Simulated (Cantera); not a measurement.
A freely propagating, adiabatic, planar premixed flame of 6.04 % C2H4, 19.7 % O2, 74.3 % N2, equivalence ratio 0.92, unburnt at 650 K and 2250 Torr; mixture-averaged transport, grid criteria slope 0.08 and curve 0.16, no radiation.

Computed with Cantera and GRI-Mech 3.0 (53 species, 325 reactions). GRI-Mech 3.0 was tuned for natural gas; its chemistry of ethylene as a main component is partial and can be far from experiment. Burning velocities carry a grid error of a few per cent, more on coarse grids.

### Question
Predict: laminar burning velocity; thermal thickness; peak x(CH2); peak x(CO); peak x(CH2O); peak x(CH2CO).

### Answer
- laminar burning velocity = 242 cm/s
- thermal thickness = 0.0874 mm
- peak x(CH2) = 7.64e-5
- peak x(CO) = 0.0772
- peak x(CH2O) = 0.00192
- peak x(CH2CO) = 0.00328
